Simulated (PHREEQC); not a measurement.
PHREEQC input (ion-association model, wateq4f.dat):

```
SOLUTION 1
  temp 20
  units mmol/kgw
  pH 7 charge
  S(6) 22
  Cu(2) 22
  B 10
END
```

Output (species under 1e-08 mol/kgw left out):

```
Initial solution 1.

-----------------------------Solution composition------------------------------

	Elements           Molality       Moles

	B                 1.000e-02   1.000e-02
	Cu(2)             2.200e-02   2.200e-02
	S(6)              2.200e-02   2.200e-02

----------------------------Description of solution----------------------------

                                       pH  =   4.812      Charge balance
                                       pe  =   4.000
                        Activity of water  =   0.999
                 Ionic strength (mol/kgw)  =   5.583e-02
                       Mass of water (kg)  =   1.000e+00
                 Total alkalinity (eq/kg)  =   2.187e-13
                       Temperature (°C)  =  20.00
                  Electrical balance (eq)  =   3.161e-13
 Percent error, 100*(Cat-|An|)/(Cat+|An|)  =   0.00
                               Iterations  =   9
                                  Total H  = 1.110425e+02
                                  Total O  = 5.562424e+01

----------------------------Distribution of species----------------------------

                                               Log       Log       Log    mole V
   Species          Molality    Activity  Molality  Activity     Gamma  cm³/mol

   H+              1.812e-05   1.540e-05    -4.742    -4.812    -0.070      0.00
   H2O             5.551e+01   9.992e-01     1.744    -0.000     0.000     18.05
B             1.000e-02
   H3BO3           1.000e-02   1.013e-02    -2.000    -1.994     0.006     (0)
   H2BO3-          4.343e-07   3.448e-07    -6.362    -6.462    -0.100     (0)
Cu(2)         2.200e-02
   Cu+2            1.394e-02   6.574e-03    -1.856    -2.182    -0.326     (0)
   CuSO4           8.034e-03   8.138e-03    -2.095    -2.089     0.006     (0)
   Cu2(OH)2+2      1.082e-05   4.803e-06    -4.966    -5.318    -0.353     (0)
   CuOH+           5.262e-06   4.265e-06    -5.279    -5.370    -0.091     (0)
   Cu(OH)2         5.706e-07   5.780e-07    -6.244    -6.238     0.006     (0)
S(6)          2.200e-02
   SO4-2           1.396e-02   6.280e-03    -1.855    -2.202    -0.347     (0)
   CuSO4           8.034e-03   8.138e-03    -2.095    -2.089     0.006     (0)
   HSO4-           1.036e-05   8.452e-06    -4.984    -5.073    -0.089     (0)

------------------------------Saturation indices-------------------------------

  Phase               SI** log IAP   log K(293 K,   1 atm)

  Antlerite         2.21     10.50    8.29  Cu3(OH)4SO4
  Brochantite       2.60     17.94   15.34  Cu4(OH)6SO4
  Chalcanthite     -1.73     -4.39   -2.66  CuSO4:5H2O
  Cu(OH)2          -1.39      7.44    8.83  Cu(OH)2
  CuOCuSO4         -8.92      3.06   11.97  CuO:CuSO4
  CuSO4            -7.62     -4.38    3.24  CuSO4
  H2(g)           -17.62    -20.75   -3.13  H2
  H2O(g)           -1.64     -0.00    1.64  H2O
  Langite           0.66     17.94   17.29  Cu4(OH)6SO4:H2O
  O2(g)           -49.66    -52.52   -2.85  O2
  Tenorite         -0.37      7.44    7.81  CuO

**For a gas, SI = log10(fugacity). Fugacity = pressure * phi / 1 atm.
  For ideal gases, phi = 1.
```

Precipitation was switched off in this run. Saturation is exceeded, for instance for Antlerite, Brochantite; the values hold only as long as no solid forms. Rows of some solids may be left out of the saturation table. The pe isn't typed and stays at its default of 4, so the indices of metals, sulfur and redox gases mean little.
